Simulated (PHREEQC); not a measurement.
PHREEQC input (ion-association model, phreeqc.dat):

```
SOLUTION 1
  temp 80
  units mol/kgw
  pH 7 charge
  Cl 0.1154
  Zn 0.0077
  Na 0.1
END
```

Output:

```
Initial solution 1.

-----------------------------Solution composition------------------------------

	Elements           Molality       Moles

	Cl                1.154e-01   1.154e-01
	Na                1.000e-01   1.000e-01
	Zn                7.700e-03   7.700e-03

----------------------------Description of solution----------------------------

                                       pH  =   5.121      Charge balance
                                       pe  =   4.000
    Specific Conductance (µS/cm,  80°C)  = 28168
                        Density (g/cm³)  =   0.97660
                               Volume (L)  =   1.03102
                        Activity of water  =   0.996
                 Ionic strength (mol/kgw)  =   1.159e-01
                       Mass of water (kg)  =   1.000e+00
                 Total alkalinity (eq/kg)  =  -7.773e-17
                       Temperature (°C)  =  80.00
                  Electrical balance (eq)  =   4.171e-17
 Percent error, 100*(Cat-|An|)/(Cat+|An|)  =   0.00
                               Iterations  =   7
                                  Total H  = 1.110125e+02
                                  Total O  = 5.550623e+01

----------------------------Distribution of species----------------------------

                                               Log       Log       Log    mole V
   Species          Molality    Activity  Molality  Activity     Gamma  cm³/mol

   H+              9.422e-06   7.562e-06    -5.026    -5.121    -0.095      0.00
   OH-             4.673e-08   3.396e-08    -7.330    -7.469    -0.139     -4.04
   H2O             5.551e+01   9.963e-01     1.744    -0.002     0.000     18.54
Cl            1.154e-01
   Cl-             1.116e-01   8.177e-02    -0.952    -1.087    -0.135     17.83
   ZnCl+           3.161e-03   2.326e-03    -2.500    -2.633    -0.133     15.77
   ZnCl2           2.338e-04   2.401e-04    -3.631    -3.620     0.012     41.85
   ZnCl3-          3.955e-05   2.910e-05    -4.403    -4.536    -0.133     18.37
   ZnCl4-2         5.371e-06   1.723e-06    -5.270    -5.764    -0.494    149.47
   ZnOHCl          4.738e-07   4.866e-07    -6.324    -6.313     0.012     (0)
H(0)          4.965e-22
   H2              2.483e-22   2.550e-22   -21.605   -21.594     0.012     28.57
Na            1.000e-01
   Na+             1.000e-01   7.537e-02    -1.000    -1.123    -0.123      0.48
   NaOH            2.492e-19   2.560e-19   -18.603   -18.592     0.012     (0)
O(0)          1.199e-34
   O2              5.993e-35   6.155e-35   -34.222   -34.211     0.012     33.17
Zn            7.700e-03
   Zn+2            4.251e-03   1.364e-03    -2.372    -2.865    -0.494    -27.45
   ZnCl+           3.161e-03   2.326e-03    -2.500    -2.633    -0.133     15.77
   ZnCl2           2.338e-04   2.401e-04    -3.631    -3.620     0.012     41.85
   ZnCl3-          3.955e-05   2.910e-05    -4.403    -4.536    -0.133     18.37
   ZnOH+           8.901e-06   6.672e-06    -5.051    -5.176    -0.125     (0)
   ZnCl4-2         5.371e-06   1.723e-06    -5.270    -5.764    -0.494    149.47
   ZnOHCl          4.738e-07   4.866e-07    -6.324    -6.313     0.012     (0)
   Zn(OH)2         2.902e-10   2.980e-10    -9.537    -9.526     0.012     (0)
   Zn(OH)3-        1.657e-16   1.242e-16   -15.781   -15.906    -0.125     (0)
   Zn(OH)4-2       8.215e-24   2.593e-24   -23.085   -23.586    -0.501     (0)

------------------------------Saturation indices-------------------------------

  Phase               SI** log IAP   log K(353 K,   1 atm)

  H2(g)           -18.47    -21.59   -3.13  H2
  H2O(g)           -0.34     -0.00    0.33  H2O
  Halite           -3.82     -2.21    1.61  NaCl
  O2(g)           -31.11    -34.21   -3.11  O2
  Zn(OH)2(e)       -4.13      7.37   11.50  Zn(OH)2

**For a gas, SI = log10(fugacity). Fugacity = pressure * phi / 1 atm.
  For ideal gases, phi = 1.
```

Precipitation was switched off in this run. Species that the database lacks are ignored. Away from 25 °C the constants follow the database's enthalpies or fits; those with neither stay at their 25 °C values. Rows of some solids may be left out of the saturation table. The pe isn't typed and stays at its default of 4, so the indices of metals, sulfur and redox gases mean little. Solids whose constants lack an enthalpy keep their 25 °C log K in the table.
